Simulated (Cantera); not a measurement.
Cantera with NASA thermochemical tables; ideal gases at 1 bar, condensed phases pure. Values are per mole of reaction as written; species without (g) are pure solids or liquids, kept so even where they would boil at 1 bar.

2 NF3(g) + 2 B ⇌ 2 BF3(g) + N2(g)

```
T (K)  ΔH° (kJ)  ΔS° (J/K)  ΔG° (kJ)  log10 K
-----  --------  ---------  --------  -------
1623        ___        ___       ___      ___
1723    -2042.4      130.5   -2267.3    68.73
1823    -2045.5      128.7   -2280.2    65.33
1923        ___        ___       ___      ___
2023    -2052.0      125.4   -2305.6    59.53
2123        ___        ___       ___      ___
2223    -2058.7      122.2   -2330.4    54.76
2323        ___        ___       ___      ___
```

Task: What belongs in the gaps?

Result: 
- 1623, ΔH° (kJ): -2039.4
- 1623, ΔS° (J/K): 132.3
- 1623, ΔG° (kJ): -2254.1
- 1623, log10 K: 72.55
- 1923, ΔH° (kJ): -2048.7
- 1923, ΔS° (J/K): 127.0
- 1923, ΔG° (kJ): -2293.0
- 1923, log10 K: 62.28
- 2123, ΔH° (kJ): -2055.3
- 2123, ΔS° (J/K): 123.8
- 2123, ΔG° (kJ): -2318.1
- 2123, log10 K: 57.03
- 2323, ΔH° (kJ): -2062.2
- 2323, ΔS° (J/K): 120.7
- 2323, ΔG° (kJ): -2342.5
- 2323, log10 K: 52.67
